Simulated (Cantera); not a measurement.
Cantera with NASA thermochemical tables; ideal gases at 1 bar, condensed phases pure. Values are per mole of reaction as written; species without (g) are pure solids or liquids, kept so even where they would boil at 1 bar.

Li₂O + 2 NH₃(g) → 2 Li(g) + 3 H₂(g) + N₂O(g), with ΔH° = 1090.8 kJ and ΔS° = 466.4 J/K at 300 K.

Task: How far is the shortcut ΔG° ≈ ΔH°(300 K) − T·ΔS°(300 K) from the full temperature-dependent value at 1475, 1625, 1775, 1925, 2075 K?

Result: 
```json
[
 {"T (K)": "1475", "shortcut (kJ)": "402.9", "full (kJ)": "382.4", "difference (kJ)": "20.5", "difference in log10 K": "-0.73", "condensed phases": "Li₂O(s)"},
 {"T (K)": "1625", "shortcut (kJ)": "333.0", "full (kJ)": "310.8", "difference (kJ)": "22.1", "difference in log10 K": "-0.71", "condensed phases": "Li₂O(s)"},
 {"T (K)": "1775", "shortcut (kJ)": "263.0", "full (kJ)": "239.7", "difference (kJ)": "23.3", "difference in log10 K": "-0.69", "condensed phases": "Li₂O(s)"},
 {"T (K)": "1925", "shortcut (kJ)": "193.0", "full (kJ)": "171.7", "difference (kJ)": "21.4", "difference in log10 K": "-0.58", "condensed phases": "Li₂O(l)"},
 {"T (K)": "2075", "shortcut (kJ)": "123.1", "full (kJ)": "106.2", "difference (kJ)": "16.8", "difference in log10 K": "-0.42", "condensed phases": "Li₂O(l)"}
]
```
The shortcut ignores heat capacities and the phase changes listed.
